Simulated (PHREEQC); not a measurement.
Part of a PHREEQC output (ion-association model, wateq4f.dat) (species under 1e-09 mol/kgw left out):

```
Initial solution 1.

-----------------------------Solution composition------------------------------

	Elements           Molality       Moles

	F                 1.470e-02   1.470e-02
	N(-3)             1.300e-02   1.300e-02
	P                 1.700e-03   1.700e-03

----------------------------Description of solution----------------------------

                                       pH  =   3.709      Charge balance
                                       pe  =   4.000
                        Activity of water  =   0.999
                 Ionic strength (mol/kgw)  =   1.322e-02
                       Mass of water (kg)  =   1.000e+00
                 Total alkalinity (eq/kg)  =  -3.400e-03
                       Temperature (°C)  =  25.00
                  Electrical balance (eq)  =  -1.451e-13
 Percent error, 100*(Cat-|An|)/(Cat+|An|)  =  -0.00
                               Iterations  =   7
                                  Total H  = 1.110712e+02
                                  Total O  = 5.551302e+01

----------------------------Distribution of species----------------------------

                                               Log       Log       Log    mole V
   Species          Molality    Activity  Molality  Activity     Gamma  cm³/mol

   H+              2.163e-04   1.955e-04    -3.665    -3.709    -0.044      0.00
   H2O             5.551e+01   9.995e-01     1.744    -0.000     0.000     18.07
F             1.470e-02
   F-              1.143e-02   1.014e-02    -1.942    -1.994    -0.052     (0)
   HF              2.966e-03   2.975e-03    -2.528    -2.527     0.001     (0)
   HF2-            1.304e-04   1.158e-04    -3.885    -3.936    -0.052     (0)
   H2F2            2.299e-05   2.306e-05    -4.638    -4.637     0.001     (0)
N(-3)         1.300e-02
   NH4+            1.300e-02   1.157e-02    -1.886    -1.937    -0.051     (0)
   NH3             3.372e-08   3.372e-08    -7.472    -7.472     0.000     (0)
P             1.700e-03
   H2PO4-          1.657e-03   1.481e-03    -2.781    -2.829    -0.049     (0)
   H3PO4           4.251e-05   4.264e-05    -4.372    -4.370     0.001     (0)
   HPO4-2          7.406e-07   4.702e-07    -6.130    -6.328    -0.197     (0)

------------------------------Saturation indices-------------------------------

  Phase               SI** log IAP   log K(298 K,   1 atm)

  H2(g)           -15.42    -18.57   -3.15  H2
  H2O(g)           -1.51     -0.00    1.51  H2O
  NH3(g)           -9.24     -7.47    1.77  NH3
  O2(g)           -52.35    -55.25   -2.89  O2

**For a gas, SI = log10(fugacity). Fugacity = pressure * phi / 1 atm.
  For ideal gases, phi = 1.
```

What share of the P does its main species hold, and what mean charge does dissolved P carry?

H2PO4- holds 97 % of the P; over all its species the charge per P is -0.98.

Precipitation was switched off in this run. H3PO4, which wateq4f.dat lacks, is added to it with the constant of phreeqc.dat. Rows of some solids may be left out of the saturation table. The pe isn't typed and stays at its default of 4, so the indices of metals, sulfur and redox gases mean little.
